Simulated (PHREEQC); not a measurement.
PHREEQC input (ion-association model, phreeqc.dat):

```
SOLUTION 1
  temp 25
  units mol/kgw
  pH 7 charge
  S(6) 0.00814
  Mn(2) 0.008
  Cl 0.196
  Ca 0.098
  Na 0.00028
END
```

Output (species under 1e-10 mol/kgw left out):

```
Initial solution 1.

-----------------------------Solution composition------------------------------

	Elements           Molality       Moles

	Ca                9.800e-02   9.800e-02
	Cl                1.960e-01   1.960e-01
	Mn(2)             8.000e-03   8.000e-03
	Na                2.800e-04   2.800e-04
	S(6)              8.140e-03   8.140e-03

----------------------------Description of solution----------------------------

                                       pH  =   6.612      Charge balance
                                       pe  =   4.000
    Specific Conductance (µS/cm,  25°C)  = 18305
                        Density (g/cm³)  =   1.00710
                               Volume (L)  =   1.00497
                        Activity of water  =   0.995
                 Ionic strength (mol/kgw)  =   3.058e-01
                       Mass of water (kg)  =   1.000e+00
                 Total alkalinity (eq/kg)  =  -4.076e-18
                       Temperature (°C)  =  25.00
                  Electrical balance (eq)  =   7.373e-17
 Percent error, 100*(Cat-|An|)/(Cat+|An|)  =   0.00
                               Iterations  =   6
                                  Total H  = 1.110124e+02
                                  Total O  = 5.553878e+01

----------------------------Distribution of species----------------------------

                                               Log       Log       Log    mole V
   Species          Molality    Activity  Molality  Activity     Gamma  cm³/mol

   H+              3.128e-07   2.445e-07    -6.505    -6.612    -0.107      0.00
   OH-             6.125e-08   4.118e-08    -7.213    -7.385    -0.172     -3.28
   H2O             5.551e+01   9.948e-01     1.744    -0.002     0.000     18.07
Ca            9.800e-02
   Ca+2            9.385e-02   2.702e-02    -1.028    -1.568    -0.541    -17.05
   CaSO4           4.146e-03   4.448e-03    -2.382    -2.352     0.031      7.50
   CaOH+           2.489e-08   1.825e-08    -7.604    -7.739    -0.135     (0)
   CaHSO4+         9.752e-09   7.149e-09    -8.011    -8.146    -0.135     (0)
Cl            1.960e-01
   Cl-             1.945e-01   1.331e-01    -0.711    -0.876    -0.165     18.55
   MnCl+           1.382e-03   9.831e-04    -2.860    -3.007    -0.148     -2.85
   MnCl2           5.323e-05   5.711e-05    -4.274    -4.243     0.031     85.89
   MnCl3-          2.942e-06   2.094e-06    -5.531    -5.679    -0.148     44.61
Mn(2)         8.000e-03
   Mn+2            6.284e-03   1.813e-03    -2.202    -2.742    -0.540    -17.14
   MnCl+           1.382e-03   9.831e-04    -2.860    -3.007    -0.148     -2.85
   MnSO4           2.782e-04   2.985e-04    -3.556    -3.525     0.031     22.54
   MnCl2           5.323e-05   5.711e-05    -4.274    -4.243     0.031     85.89
   MnCl3-          2.942e-06   2.094e-06    -5.531    -5.679    -0.148     44.61
   MnOH+           2.665e-07   1.896e-07    -6.574    -6.722    -0.148     (0)
Na            2.800e-04
   Na+             2.787e-04   2.033e-04    -3.555    -3.692    -0.137     -0.81
   NaSO4-          1.309e-06   9.434e-07    -5.883    -6.025    -0.142     18.57
S(6)          8.140e-03
   CaSO4           4.146e-03   4.448e-03    -2.382    -2.352     0.031      7.50
   SO4-2           3.715e-03   9.257e-04    -2.430    -3.034    -0.603     16.48
   MnSO4           2.782e-04   2.985e-04    -3.556    -3.525     0.031     22.54
   NaSO4-          1.309e-06   9.434e-07    -5.883    -6.025    -0.142     18.57
   HSO4-           3.002e-08   2.201e-08    -7.523    -7.657    -0.135     40.74
   CaHSO4+         9.752e-09   7.149e-09    -8.011    -8.146    -0.135     (0)

------------------------------Saturation indices-------------------------------

  Phase               SI** log IAP   log K(298 K,   1 atm)

  Gypsum           -0.03     -4.61   -4.58  CaSO4:2H2O
  H2(g)           -21.27    -24.37   -3.10  H2
  H2O(g)           -1.51     -0.00    1.50  H2O
  Halite           -6.14     -4.57    1.57  NaCl
  Hausmannite      -8.37     52.66   61.03  Mn3O4
  Manganite        -4.25     21.09   25.34  MnOOH
  O2(g)           -40.75    -43.64   -2.89  O2
  Pyrochroite      -4.72     10.48   15.20  Mn(OH)2
  Pyrolusite       -9.68     31.70   41.38  MnO2:H2O

**For a gas, SI = log10(fugacity). Fugacity = pressure * phi / 1 atm.
  For ideal gases, phi = 1.
```

No solid was allowed to form. Rows of some solids may be left out of the saturation table. The pe isn't typed and stays at its default of 4, so the indices of metals, sulfur and redox gases mean little.
